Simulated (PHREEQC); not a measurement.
Part of a PHREEQC output (ion-association model, wateq4f.dat) (species under 1e-09 mol/kgw left out):

```
Initial solution 1.

-----------------------------Solution composition------------------------------

	Elements           Molality       Moles

	Ca                1.500e-03   1.500e-03
	Cl                3.000e-03   3.000e-03
	Na                1.180e-01   1.180e-01
	S(6)              5.900e-02   5.900e-02

----------------------------Description of solution----------------------------

                                       pH  =   6.823      Charge balance
                                       pe  =   4.000
                        Activity of water  =   0.997
                 Ionic strength (mol/kgw)  =   1.593e-01
                       Mass of water (kg)  =   1.000e+00
                 Total alkalinity (eq/kg)  =   1.011e-17
                       Temperature (°C)  =  60.00
                  Electrical balance (eq)  =   1.388e-17
 Percent error, 100*(Cat-|An|)/(Cat+|An|)  =   0.00
                               Iterations  =   6
                                  Total H  = 1.110124e+02
                                  Total O  = 5.574222e+01

----------------------------Distribution of species----------------------------

                                               Log       Log       Log    mole V
   Species          Molality    Activity  Molality  Activity     Gamma  cm³/mol

   OH-             8.676e-07   6.163e-07    -6.062    -6.210    -0.148     (0)
   H+              1.886e-07   1.502e-07    -6.724    -6.823    -0.099      0.00
   H2O             5.551e+01   9.971e-01     1.744    -0.001     0.000     18.32
Ca            1.500e-03
   CaSO4           8.131e-04   8.435e-04    -3.090    -3.074     0.016     (0)
   Ca+2            6.869e-04   2.190e-04    -3.163    -3.660    -0.496     (0)
   CaHSO4+         1.758e-09   1.304e-09    -8.755    -8.885    -0.130     (0)
Cl            3.000e-03
   Cl-             3.000e-03   2.143e-03    -2.523    -2.669    -0.146     (0)
Na            1.180e-01
   Na+             1.085e-01   8.043e-02    -0.964    -1.095    -0.130     (0)
   NaSO4-          9.480e-03   7.083e-03    -2.023    -2.150    -0.127     (0)
S(6)          5.900e-02
   SO4-2           4.871e-02   1.441e-02    -1.312    -1.841    -0.529     (0)
   NaSO4-          9.480e-03   7.083e-03    -2.023    -2.150    -0.127     (0)
   CaSO4           8.131e-04   8.435e-04    -3.090    -3.074     0.016     (0)
   HSO4-           6.776e-07   4.953e-07    -6.169    -6.305    -0.136     (0)
   CaHSO4+         1.758e-09   1.304e-09    -8.755    -8.885    -0.130     (0)

------------------------------Saturation indices-------------------------------

  Phase               SI** log IAP   log K(333 K,   1 atm)

  Gypsum           -0.85     -5.50   -4.65  CaSO4:2H2O
  H2(g)           -21.65    -24.93   -3.29  H2
  H2O(g)           -0.70     -0.00    0.70  H2O
  Halite           -5.42     -3.76    1.65  NaCl
  Mirabilite       -4.39     -4.04    0.35  Na2SO4:10H2O
  O2(g)           -29.34    -32.41   -3.06  O2
  Portlandite     -10.43      9.98   20.41  Ca(OH)2
  Thenardite       -3.81     -4.03   -0.22  Na2SO4

**For a gas, SI = log10(fugacity). Fugacity = pressure * phi / 1 atm.
  For ideal gases, phi = 1.
```

**Question.** What share of the Ca does its main species hold, and what mean charge does dissolved Ca carry?

**Answer.** CaSO4 holds 54 % of the Ca; over all its species the charge per Ca is 0.92.

This is a speciation only: nothing precipitates in the calculation. Constants without temperature data keep their 25 °C values here. Rows of some solids may be left out of the saturation table. The pe isn't typed and stays at its default of 4, so the indices of metals, sulfur and redox gases mean little. Solids whose constants lack an enthalpy keep their 25 °C log K in the table.
